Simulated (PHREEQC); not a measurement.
Model water analysis in mg/kgw, 20 °C, pH 6.72, pe 9.5:

```
constituent         mg/kgw
------------------  ------
Na                    2130
K                      261
Ca                     393
Mg                    14.9
Cl                    4270
S(6) as SO4           78.3
Alkalinity as HCO3  0.0616
Ba                    2.75
Br                    1.12
```

Cl is adjusted to close the charge balance.
Valence states are taken as typed.

Model: ion-association model, phreeqc.dat, run in PHREEQC.

Precipitation was switched off in this run.

**Question.** Order these C species by the share of C that they hold, largest first: NaHCO3, CO2, CaHCO3+, HCO3-, MgHCO3+.

**Answer.** HCO3- (70 %), CO2 (24 %), CaHCO3+ (2.9 %), NaHCO3 (2.2 %), MgHCO3+ (0.19 %)

The pH is 6.72 and the ionic strength 0.131 mol/kgw. Examples of supersaturated solids here: Barite. Others may be too. Complexes and solids missing from the database can't appear.
